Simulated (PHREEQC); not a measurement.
Solution (20 °C): 180 mmol/kgw NaH2PO4 and 0.34 mmol/kgw HCl. It is in equilibrium with CO2 at log p = -3.4 (atm). Otherwise closed; pH follows from the charge balance.

Model: ion-association model, phreeqc.dat, run in PHREEQC.

```
quantity                   before    after
------------------------  -------  -------
pH                           4.31     4.37
ionic strength (mol/kgw)    0.180    0.181
HCO3- (mol/kgw)           1.75e-7  1.05e-7
```

### Question
What was changed between the two runs?
(A) NaH2PO4 left out
(B) NaH2PO4 replaced by NaBr at the same molality
(C) temperature from 20 to 60 °C
(D) HCl from 0.00034 to 0.0017 mol/kgw

### Answer
C, temperature from 20 to 60 °C

No solid was allowed to form. Constants without temperature data keep their 25 °C values here.
